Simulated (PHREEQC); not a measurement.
**City or well water: an equilibrium model**

A made-up water analysis in mg/L, 75 °C, pH 6.56, pe 8.3:

```json
[
 {"constituent": "Na", "mg/L": "11.4"},
 {"constituent": "K", "mg/L": "0.462"},
 {"constituent": "Ca", "mg/L": "4.64"},
 {"constituent": "Mg", "mg/L": "4.79"},
 {"constituent": "Cl", "mg/L": "14.9"},
 {"constituent": "S(6) as SO4", "mg/L": "26.4"},
 {"constituent": "Alkalinity as HCO3", "mg/L": "7.95"},
 {"constituent": "Ba", "mg/L": "1.46"},
 {"constituent": "F", "mg/L": "0.00923"},
 {"constituent": "Zn", "mg/L": "0.0382"},
 {"constituent": "Cu(2)", "mg/L": "0.273"}
]
```

Cl is adjusted to close the charge balance.
Valence states are taken as typed.

The numbers come from PHREEQC with the ion-association model, wateq4f.dat.

Each row changes one thing in this solution. Precipitation was switched off in this run.

| case | ionic strength (mol/kgw) | CO2 (mol/kgw) | MgSO4 (mol/kgw) | CaSO4 (mol/kgw) | Cu+2 (mol/kgw) | BaSO4 (mol/kgw) | SI of Atacamite (Cu2(OH)3Cl) | SI of Cu(OH)2 (Cu(OH)2) |
|---|---|---|---|---|---|---|---|---|
| as made | 0.00165 | 6.95e-5 | 2.07e-5 | 5.45e-6 | 2.56e-6 | 8.14e-7 | -0.38 | +0.41 |
| pH from 6.56 to 5.56 at the same alkalinity | 0.00166 | 0.000728 | 2.07e-5 | 5.44e-6 | 3.80e-6 | 8.13e-7 | -3.04 | -1.42 |
| Cu(2) from 0.273 to 0.137 mg/L | 0.00165 | … | 2.07e-5 | 5.45e-6 | … | 8.14e-7 | -0.94 | +0.13 |
| temperature from 75 to 85 °C at the same typed pH | 0.00164 | 7.49e-5 | 2.39e-5 | 5.69e-6 | 2.35e-6 | 7.97e-7 | -0.13 | … |
| pH from 6.56 to 7.06 at the same alkalinity | 0.00165 | … | 2.07e-5 | 5.45e-6 | 9.46e-7 | 8.15e-7 | … | +0.98 |

### Question
Some entries are withheld; supply them.

### Answer

- Cu(2) from 0.273 to 0.137 mg/L, CO2 (mol/kgw): 7.03e-5
- Cu(2) from 0.273 to 0.137 mg/L, Cu+2 (mol/kgw): 1.35e-6
- temperature from 75 to 85 °C at the same typed pH, SI of Cu(OH)2 (Cu(OH)2): +0.64
- pH from 6.56 to 7.06 at the same alkalinity, CO2 (mol/kgw): 2.10e-5
- pH from 6.56 to 7.06 at the same alkalinity, SI of Atacamite (Cu2(OH)3Cl): +0.25

Species that the database lacks are ignored. Some of these states are supersaturated (in Malachite, Barite, Cu(OH)2, for instance). Constants without temperature data keep their 25 °C values here. The database's constant for dissolved Cu(OH)2 is higher than later reviews accept.
